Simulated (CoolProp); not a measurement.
A single-stage vapour-compression cycle with the fluid: evaporating at 224.15 K (dew point), condensing at 287.15 K (bubble point), superheat 5 K, subcooling 5 K, compressor efficiency 0.6, no pressure losses. The same conditions are run with several fluids, on thermodynamics alone (safety and materials aside).

The numbers come from the reference Helmholtz-energy equation of state of each fluid (R407C: Lemmon 2003; CHF3 (R23): Penoncello 2003; R22: Kamei 1995; R152A: Outcalt 1996; n-butane: Bücker 2006; fluoroethane (R161): Wu 2012) in CoolProp. Blends and air are pseudo-pure fits.

| fluid | cooling COP | pressure ratio | discharge temperature (K) | refrigerating effect (kJ/kg) | volumetric capacity (kJ/m³) |
|---|---|---|---|---|---|
| R407C | … | 16.5 | 378.9 | 173 | 426 |
| CHF3 (R23) | 1.35 | 7.19 | 370.6 | 124 | 2550 |
| R22 | 1.69 | 11.3 | 392.3 | 176 | 557 |
| R152A | 1.73 | 14.6 | 379.2 | … | 266 |
| n-butane | 1.74 | 16.9 | 338.3 | 303 | 93.6 |
| fluoroethane (R161) | 1.70 | … | 384.8 | … | 484 |

Some entries are withheld; supply them.


- R407C, cooling COP: 1.46
- R152A, refrigerating effect (kJ/kg): 260
- fluoroethane (R161), pressure ratio: 11.6
- fluoroethane (R161), refrigerating effect (kJ/kg): 324
